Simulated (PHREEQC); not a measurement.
PHREEQC input (ion-association model, phreeqc.dat):

```
SOLUTION 1
  temp 20
  units mol/kgw
  pH 7 charge
  Cl 0.368
  Cu(2) 0.044
  Na 0.28
  C(4) 1 CO2(g) -2
END
```

Output (species under 1e-12 mol/kgw left out):

```
Initial solution 1.

-----------------------------Solution composition------------------------------

	Elements           Molality       Moles

	C(4)              3.918e-04   3.918e-04  Equilibrium with CO2(g)
	Cl                3.680e-01   3.680e-01
	Cu(2)             4.400e-02   4.400e-02
	Na                2.800e-01   2.800e-01

----------------------------Description of solution----------------------------

                                       pH  =   4.413      Charge balance
                                       pe  =   4.000
    Specific Conductance (µS/cm,  20°C)  = 28943
                        Density (g/cm³)  =   1.01491
                               Volume (L)  =   1.00728
                        Activity of water  =   0.988
                 Ionic strength (mol/kgw)  =   3.957e-01
                       Mass of water (kg)  =   1.000e+00
                 Total alkalinity (eq/kg)  =   1.904e-12
                       Total CO2 (mol/kg)  =   3.918e-04
                       Temperature (°C)  =  20.00
                  Electrical balance (eq)  =   6.446e-12
 Percent error, 100*(Cat-|An|)/(Cat+|An|)  =   0.00
                               Iterations  =  12
                                  Total H  = 1.110125e+02
                                  Total O  = 5.550705e+01

----------------------------Distribution of species----------------------------

                                               Log       Log       Log    mole V
   Species          Molality    Activity  Molality  Activity     Gamma  cm³/mol

   H+              4.988e-05   3.859e-05    -4.302    -4.413    -0.111      0.00
   OH-             2.683e-10   1.753e-10    -9.571    -9.756    -0.185     -3.36
   H2O             5.551e+01   9.884e-01     1.744    -0.005     0.000     18.05
C(4)          3.918e-04
   CO2             3.575e-04   3.916e-04    -3.447    -3.407     0.040     34.19
   CuHCO3+         2.773e-05   2.031e-05    -4.557    -4.692    -0.135     (0)
   HCO3-           5.888e-06   4.163e-06    -5.230    -5.381    -0.151     25.78
   NaHCO3          4.458e-07   4.883e-07    -6.351    -6.311     0.040      1.80
   CuCO3           2.168e-07   2.375e-07    -6.664    -6.624     0.040     (0)
   (CO2)2          2.169e-09   2.375e-09    -8.664    -8.624     0.040     68.37
   CO3-2           1.818e-11   4.543e-12   -10.740   -11.343    -0.602     -3.29
   NaCO3-          1.811e-11   1.327e-11   -10.742   -10.877    -0.135      0.81
Cl            3.680e-01
   Cl-             3.596e-01   2.402e-01    -0.444    -0.619    -0.175     18.44
   CuCl+           7.330e-03   4.906e-03    -2.135    -2.309    -0.174      2.80
   CuCl2           5.468e-04   5.990e-04    -3.262    -3.223     0.040     24.79
   CuCl3-          6.969e-07   4.665e-07    -6.157    -6.331    -0.174     (0)
   CuCl4-2         2.113e-09   4.992e-10    -8.675    -9.302    -0.627     (0)
Cu(2)         4.400e-02
   Cu+2            3.608e-02   9.735e-03    -1.443    -2.012    -0.569    -25.54
   CuCl+           7.330e-03   4.906e-03    -2.135    -2.309    -0.174      2.80
   CuCl2           5.468e-04   5.990e-04    -3.262    -3.223     0.040     24.79
   CuHCO3+         2.773e-05   2.031e-05    -4.557    -4.692    -0.135     (0)
   Cu2(OH)2+2      5.706e-06   1.642e-06    -5.244    -5.785    -0.541     (0)
   CuOH+           3.725e-06   2.493e-06    -5.429    -5.603    -0.174     (0)
   CuCl3-          6.969e-07   4.665e-07    -6.157    -6.331    -0.174     (0)
   CuCO3           2.168e-07   2.375e-07    -6.664    -6.624     0.040     (0)
   Cu(OH)2         1.218e-07   1.334e-07    -6.914    -6.875     0.040     (0)
   CuCl4-2         2.113e-09   4.992e-10    -8.675    -9.302    -0.627     (0)
Na            2.800e-01
   Na+             2.800e-01   2.027e-01    -0.553    -0.693    -0.140     -0.97
   NaHCO3          4.458e-07   4.883e-07    -6.351    -6.311     0.040      1.80
   NaCO3-          1.811e-11   1.327e-11   -10.742   -10.877    -0.135      0.81

------------------------------Saturation indices-------------------------------

  Phase               SI** log IAP   log K(293 K,   1 atm)

  CO2(g)           -2.00     -3.41   -1.41  CO2	 Pressure   0.0 atm, phi 1.000
  H2(g)           -16.87    -19.95   -3.09  H2
  H2O(g)           -1.64     -0.01    1.63  H2O
  Halite           -2.88     -1.31    1.57  NaCl
  O2(g)           -51.27    -54.12   -2.85  O2

**For a gas, SI = log10(fugacity). Fugacity = pressure * phi / 1 atm.
  For ideal gases, phi = 1.
```

This is a speciation only: nothing precipitates in the calculation. Complexes and solids missing from the database can't appear. Rows of some solids may be left out of the saturation table. The pe isn't typed and stays at its default of 4, so the indices of metals, sulfur and redox gases mean little.
